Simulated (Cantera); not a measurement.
Input: 1 mol c-C4F8, 0.33 mol HCl, 0.98 mol H2, at 2552 °C and 28.0 Pa.

Equilibrium computed with Cantera from the NASA thermochemical tables; the gas is ideal and each condensed phase is pure. The feed counts by its element totals alone. The numbers say what is thermodynamically allowed, not how fast it happens.

| species | before | after |
|---|---|---|
| F | 0.563 | 0.572 |
| HF | 0.184 | 0.285 |
| CF2 | 0.00116 | 0.0494 |
| C3 | 0.100 | 0.00428 |
| C | 0.0268 | 0.000864 |
| C2 | 0.0113 | 0.000420 |
| H | 0.0411 | 0.00175 |
| Cl | 0.0324 | 0.0411 |
| CF | 0.0384 | 0.0449 |
| CF4 | <1e-9 | 1.38e-5 |
| CF3 | 6.78e-8 | 0.000105 |
| C2F2 | 3.34e-7 | 1.63e-5 |
| C4 | 0.000173 | 8.53e-6 |
| C2H | 0.000148 | 8.35e-6 |
| C5 | 0.000786 | 4.46e-5 |
| C(graphite), mol | 0 | 3.13 |
Gas species are given as mole fractions.

Task: Which change was made?
A. H2 from 0.98 to 20 mol
B. c-C4F8 replaced by CH2F2
C. pressure from 28.0 Pa to 1000 Pa
D. HCl from 0.33 to 0.088 mol

Result: C, pressure from 28.0 Pa to 1000 Pa
